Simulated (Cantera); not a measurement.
A Cantera script and what it prints.

```python
import numpy as np
import cantera as ct

gas_names = """
    C CCL CCLF3 CCL2 CCL2F2 CCL3 CCL3F CCL4 CF CF2 CF3 CF4 CH CHCL CHCLF2 CHCL2F CHCL3 CHF3 CH2 CH2CLF
    CH2CL2 CH2F2 CH3 CH3CL CH3F CH4 C2 C2CL2 C2CL4 C2CL6 C2F2 C2F4 C2H C2HCL C2HF C2H2,acetylene
    C2H2,vinylidene C2H3,vinyl C2H4 C2H5 C2H6 C3 C3H3,propargyl C3H4,allene C3H4,propyne C3H4,cyclo-
    C3H5,allyl C3H6,propylene C3H6,cyclo- C3H7,n-propyl C3H7,i-propyl C3H8 C4 C4H2 C4H4,1,3-cyclo-
    C4H6,butadiene C4H6,2-butyne C4H6,cyclo- C4H8,1-butene C4H8,cis2-buten C4H8,tr2-butene
    C4H8,isobutene C4H8,cyclo- C4H9,n-butyl C4H9,i-butyl C4H9,s-butyl C4H9,t-butyl C4H10,isobutane
    C4H10,n-butane C5 C5H6,1,3cyclo- C5H8,cyclo- C5H10,1-pentene C5H10,cyclo- C5H11,pentyl
    C5H11,t-pentyl C5H12,n-pentane C5H12,i-pentane CH3C(CH3)2CH3 C6H2 C6H5,phenyl C6H6 C6H10,cyclo-
    C6H12,1-hexene C6H12,cyclo- C6H13,n-hexyl C7H7,benzyl C7H8 C7H14,1-heptene C7H15,n-heptyl
    C7H16,n-heptane C8H8,styrene C8H10,ethylbenz C8H16,1-octene C8H17,n-octyl C8H18,isooctane
    C8H18,n-octane C9H19,n-nonyl C10H8,naphthale C10H21,n-decyl C12H9,o-bipheny C12H10,bipheny CL CLF
    CLF3 CL2 F F2 H HCL HF H2 H2F2 H3F3 H4F4 H5F5 H6F6 H7F7
""".split()
cond_names = """
    C(gr) C6H6(L) C7H8(L) C8H18(L),n-octa
""".split()


def load(file, names, dense=False):
    # The tables refer to 1 bar. Condensed volumes are neglected.
    table = {s.name: s for s in ct.Species.list_from_file(file)}
    out = []
    for n in names:
        d = dict(table[n].input_data)
        d["thermo"] = dict(d["thermo"], **{"reference-pressure": 1e5})
        if dense:
            d["equation-of-state"] = {"model": "constant-volume", "density": "1e6 g/cm^3"}
        out.append(ct.Species.from_dict(d))
    return out


gas = ct.Solution(thermo="ideal-gas", species=load("nasa_gas.yaml", gas_names))
cond = {s.name: ct.Solution(thermo="fixed-stoichiometry", species=[s], name=s.name)
        for s in load("nasa_condensed.yaml", cond_names, dense=True)}
atoms = {
    'CH3Cl': {'C': 1, 'H': 3, 'CL': 1},
    'F2': {'F': 2},
}
top_T = {'C(gr)': 4500}  # K; cautious upper limits of use, not melting points


def equilibrate(T, P, feed):
    n = {}
    for name, mol in feed.items():
        for a, k in atoms[name].items():
            n[a] = n.get(a, 0.0) + k * mol
    gas.TPX = T, P, n
    mass = sum(n.values()) * gas.mean_molecular_weight
    gas.equilibrate("TP")
    valid = [c for c in cond.values() if c.min_temp <= T <= top_T.get(c.name, c.max_temp)]
    mix = ct.Mixture([(gas, mass / gas.mean_molecular_weight)] + [(c, 0.0) for c in valid])
    mix.T, mix.P = T, P
    mix.equilibrate("TP", solver="vcs", rtol=1e-11, max_steps=5000)
    return mix


results = []
feed = {'CH3Cl': 1, 'F2': 0.02}  # mol
T = 825  # K
P = 13332.2  # Pa
mix = equilibrate(T, P, feed)
results.append((T, P, feed, dict(zip(mix.species_names, mix.species_moles))))
x = sorted(zip(gas.X, gas.species_names), reverse=True)
print(f"T = {T:g} K  P = {P:g} Pa  gas = {mix.phase_moles(0):.4g} mol")
print("   x: " + "  ".join(f"{s} {v:.3e}" for v, s in x if v > 1e-05))
print("   condensed (mol): " + ("  ".join(f"{mix.phase(i).name} {mix.phase_moles(i):.4g}"
      for i in range(1, mix.n_phases) if mix.phase_moles(i) > 1e-12) or "none"))
```

Output:

```
T = 825 K  P = 13332.2 Pa  gas = 1.972 mol
   x: HCL 5.071e-01  H2 4.484e-01  CH4 2.425e-02  HF 2.028e-02
   condensed (mol): C(gr) 0.9522
```

Equilibrium computed with Cantera from the NASA thermochemical tables; the gas is ideal and each condensed phase is pure.
